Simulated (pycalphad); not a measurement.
Source of the numbers: pycalphad with the COST 507 light-alloy database (1999); pressure 1 atm. The database dates from 1999; later assessments differ in places, in temperatures and in the compounds included. Amounts are mole fractions of atoms. Kinetics are ignored, which matters at the lower temperatures.

Question: Give the equilibrium state of Si-72.14Ti (wt.%) at 687 °C.

Answer: 
```
T = 960.00 K, P = 101325 Pa, N = 1 mol of atoms
G = -110694 J/mol, H = -56771 J/mol, S = 56.17 J/(mol K)  (SER reference)
chemical potentials (J/mol): Si -136504, Ti -93702
phase             fraction      x(Si)      x(Ti)
SI3TI5              0.7390     0.3802     0.6198
SI4TI5              0.2610     0.4444     0.5556
```

Question: Give the equilibrium state of Si-72.14Ti (wt.%) at 2007 °C.

Answer: 
```
T = 2280.00 K, P = 101325 Pa, N = 1 mol of atoms
G = -206665 J/mol, H = -6050 J/mol, S = 87.99 J/(mol K)  (SER reference)
chemical potentials (J/mol): Si -197074, Ti -212979
phase             fraction      x(Si)      x(Ti)
SI3TI5              0.9045     0.3902     0.6098
LIQUID              0.0955     0.4617     0.5383
```

Database names, with the compositions (at.%) that they take in these runs: SI3TI5: Ti 60-62 Si 38-40; SI4TI5: Ti 56 Si 44.
